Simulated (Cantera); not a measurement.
# Equilibrium for carbothermic reduction: SiO2 + CH4 + H2

Charge: 1 mol SiO2, a varied amount of CH4, 0.64 mol H2, at 750 Torr.

Cantera equilibrium calculation (NASA polynomials, part measured and part estimated; ideal gas, pure solids and liquids). Candidate condensed phases: C, C6H6, C7H8, C8H18, H2O, Si, SiC, SiO2; 123 gas species. Mutual solubility and eutectic melting of coexisting phases are not modelled. The tables hold silica as quartz up to 1696 K and as liquid above; real silica turns to tridymite and cristobalite and melts near 1996 K. Equilibrium is a limit: real reactors are often held back by kinetics, nucleation or transport.

Stable condensed phases:

```
T in K \ n(CH4) in mol
         0.32 0.95  1.6  2.2  2.8  3.5  4.1  4.7  5.4    6
   2398     A    B    C    C    C    D    D    D    D    D
   2323     A    B    C    C    C    D    D    D    D    D
   2248     A    A    C    C    C    D    D    D    D    D
   2173     A    A    C    C    C    D    D    D    D    D
   2098     A    A    C    C    C    D    D    D    D    D
   2023     A    A    C    C    C    D    D    D    D    D
   1948     E    E    C    C    C    D    D    D    D    D
   1873     E    E    E    E    C    D    D    D    D    D
   1798     E    E    E    E    E    D    D    D    D    D
```

A: SiO2; B: gas only; C: SiC; D: C + SiC; E: SiC + SiO2.
